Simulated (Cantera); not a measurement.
Cantera run:

```python
import numpy as np
import cantera as ct

gas_names = """
    C CN CO CO2 C2 CCN CNC C2N2 C2O C3 C3O2 C4 C4N2 C5 N NCO NO NO2 NO3 N2 N2O O O2 O3 Si SiC SiC2 SiN
    SiO SiO2 Si2 Si2C Si2N Si3
""".split()
cond_names = """
    C(gr) Si(cr) Si(L) SiC(b) SiO2(Lqz) SiO2(hqz) SiO2(L) Si2N2O(s) Si3N4(a)
""".split()


# ... load() reads the species with a 1 bar reference pressure and builds the phases ...
atoms = {
    'SiC': {'Si': 1, 'C': 1},
    'CO2': {'C': 1, 'O': 2},
    'N2': {'N': 2},
}
top_T = {'C(gr)': 4500, 'SiC(b)': 3050, 'Si2N2O(s)': 2100, 'Si3N4(a)': 2400}  # K; cautious upper limits of use, not melting points


# ... equilibrate(T, P, feed) seeds the gas with the atoms and calls Mixture.equilibrate('TP', solver="vcs", rtol=1e-11, max_steps=5000) ...
results = []
feed = {'SiC': 1, 'CO2': 0.073, 'N2': 320}  # mol
P = 1333.22  # Pa
for T in [1023, 1073, 1123, 1173, 1223, 1273, 1323, 1373, 1423, 1473]:
    mix = equilibrate(T, P, feed)
    results.append((T, P, feed, dict(zip(mix.species_names, mix.species_moles))))

top = {s: max(r[3][s] / sum(r[3][g] for g in gas_names) for r in results) for s in gas_names}
cols = sorted((s for s in top if top[s] > 0.0001), key=lambda s: -top[s])[:7]
seen = [c for c in cond_names if any(r[3].get(c, 0) > 1e-12 for r in results)]
print("log10 of partial pressures in bar; condensed amounts in mol")
print(f"{'T/K':>10s}" + "".join(f"{s[:9]:>10s}" for s in cols + seen))
for T, P, feed, n in results:
    ng = sum(n[g] for g in gas_names)
    print(f"{T:10.4g}" + "".join(f"{np.log10(max(n[s] / ng * P / 1e5, 1e-99)):10.3f}" for s in cols)
          + "".join(f"{n.get(c, 0):10.4g}" for c in seen))
```

Result:

```
log10 of partial pressures in bar; condensed amounts in mol
       T/K        N2        CO     C(gr)    SiC(b) Si2N2O(s)  Si3N4(a)
      1023    -1.875   -10.021     1.073         0     0.146     0.236
      1073    -1.875    -9.233     1.073         0     0.146     0.236
      1123    -1.875    -8.517     1.073         0    0.1459     0.236
      1173    -1.875    -7.863     1.073         0    0.1457    0.2362
      1223    -1.875    -7.263     1.072         0    0.1447    0.2369
      1273    -1.875    -6.711     1.068         0    0.1413    0.2391
      1323    -1.875    -6.202     1.058         0    0.1309     0.246
      1373    -1.875    -5.730     1.028         0    0.1014    0.2657
      1423    -1.875    -5.296         0    0.9514   0.02414         0
      1473    -1.875    -5.279         0    0.9468   0.01845  0.004975
```

These are equilibrium values from Cantera (NASA tables, ideal gas, pure condensed phases), not measurements of a reactor. N2 is the only nitrogen source here; it is nearly inert below about 1500 K, so the nitride shown seldom forms there in practice. Mutual solubility and eutectic melting of coexisting phases are not modelled.
